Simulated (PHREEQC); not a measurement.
Brine

Consider water at 25 °C with 1.9 mol/kgw LiBr, 0.098 mol/kgw MgSO4 and 0.00095 mol/kgw H4SiO4. Closed to the air; pH follows from the charge balance.

Model: Pitzer model, pitzer.dat, run in PHREEQC.

**Question.** Give the saturation index SI = log(IAP/K) of SiO2(a) (SiO2), Epsomite (MgSO4:7H2O), Kieserite (MgSO4:H2O), before anything precipitates. Which could form?

**Answer.** SiO2(a) -0.04; Epsomite -2.09; Kieserite -3.45. All of them are undersaturated. (pH 6.02.)

In brines, pH and single-ion activities rest on the MacInnes convention.
